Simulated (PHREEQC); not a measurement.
Metal-bearing waste water

Dissolve 3.2 mmol/kgw Pb(NO3)2, 3.9 mmol/kgw CaCl2, 0.039 mmol/kgw NaH2PO4 and 3.3 mmol/kgw NaCl at 44 °C. Closed to the air; pH follows from the charge balance.

All values are PHREEQC results (ion-association model, wateq4f.dat), not measurements.

Q: Give the saturation index SI = log(IAP/K) of Litharge (PbO), Cotunnite (PbCl2), Pb(OH)2 (Pb(OH)2), before anything precipitates. Which could form?

A: Litharge -4.43; Cotunnite -2.49; Pb(OH)2 +0.04. Supersaturated: Pb(OH)2. (pH 5.24.)

H3PO4, which wateq4f.dat lacks, is added to it with the constant of phreeqc.dat. Constants without temperature data keep their 25 °C values here. The database has no phosphate complexes of Pb.
